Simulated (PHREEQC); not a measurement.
Dissolve 0.027 mol FeCl3, 0.0096 mol H3AsO4, 0.033 mol NaHCO3 and 0.001 mol Na2SO4 per kg of water at 25 °C. Closed to the air; pH follows from the charge balance.

All values are PHREEQC results (ion-association model, wateq4f.dat), not measurements.

No solid was allowed to form.

**Question.** Order these Fe species by the share of Fe that they hold, largest first: Fe3(OH)4+5, FeCl+2, Fe+3, FeOH+2, Fe2(OH)2+4.

**Answer.** Fe3(OH)4+5 (38 %), Fe2(OH)2+4 (30 %), FeOH+2 (15 %), Fe+3 (7.1 %), FeCl+2 (5.6 %)

The pH is 2.87 and the ionic strength 0.158 mol/kgw. Examples of supersaturated solids here: Scorodite, Jarosite-Na. Others may be too. Species that the database lacks are ignored. The database's scorodite may be far more soluble than the real mineral, and it has no iron arsenate complexes; the constant wasn't checked at its source.
